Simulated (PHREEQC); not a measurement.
0.021 mol of Quartz (SiO2) reacts with 1 kg of water at 10 °C by the database's rate law, with 5.3 m² per mol, salt factor 1. O2 is buffered at 0.21 atm. CO2 from the air is kept out. Nothing may precipitate in this run.

Base run: PHREEQC, ion-association model, phreeqc.dat. Each further column changes one thing. The table gives dissolved Si (mol/kgw).

```tsv
time (s)	base	surface area ten times larger	temperature from 10 to 25 °C
6250000	2.07e-9	2.07e-8	1.41e-8
1.88e7	6.20e-9	6.19e-8	4.24e-8
2.50e7	8.26e-9	8.26e-8	5.65e-8
3.12e7	1.03e-8	1.03e-7	7.06e-8
4.38e7	1.45e-8	1.44e-7	9.89e-8
5.62e7	1.86e-8	1.86e-7	1.27e-7
6.25e7	2.07e-8	2.06e-7	1.41e-7
6.88e7	2.27e-8	2.27e-7	1.55e-7
8.12e7	2.69e-8	2.68e-7	1.84e-7
9.38e7	3.10e-8	3.09e-7	2.12e-7
1.00e8	3.30e-8	3.30e-7	2.26e-7
```

At this temperature some constants are extrapolated from 25 °C, and those without enthalpy data are left unchanged.
